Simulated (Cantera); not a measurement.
Predominance diagram of Cu at 1675 K against the partial pressures of O2 and H2O (log10, bar). Cantera with NASA thermochemical tables; ideal gases at 1 bar, condensed phases pure. Candidates: Cu(l), Cu2O(l). Only these pure phases compete in this equilibrium. 

```
log p(H2O) \ log p(O2)
        columns: -26, -24.6, -23.2, -21.7, -20.3, -18.9, -17.5, -16.1, -14.6, -13.2, -11.8, -10.4, -8.9, -7.5, -6.1, -4.7, -3.3, -1.8, -0.4, 1
      0  A A A A A A A A A A A B B B B B B C C C
   -0.9  A A A A A A A A A B B B B B B B B C C C
   -1.8  A A A A A A A A B B B B B B B B B C C C
   -2.8  A A A A A A A B B B B B B B B B B C C C
   -3.7  A A A A A B B B B B B B B B B B B C C C
   -4.6  A A A A B B B B B B B B B B B B B C C C
   -5.5  A A A B B B B B B B B B B B B B B C C C
   -6.5  A B B B B B B B B B B B B B B B B C C C
   -7.4  B B B B B B B B B B B B B B B B B C C C
   -8.3  B B B B B B B B B B B B B B B B B C C C
   -9.2  B B B B B B B B B B B B B B B B B C C C
  -10.2  B B B B B B B B B B B B B B B B B C C C
  -11.1  B B B B B B B B B B B B B B B B B C C C
    -12  B B B B B B B B B B B B B B B B B C C C
```

A: out of reach (another gas would pass 10 bar, or a non-metal would condense); B: Cu(l); C: Cu2O(l).
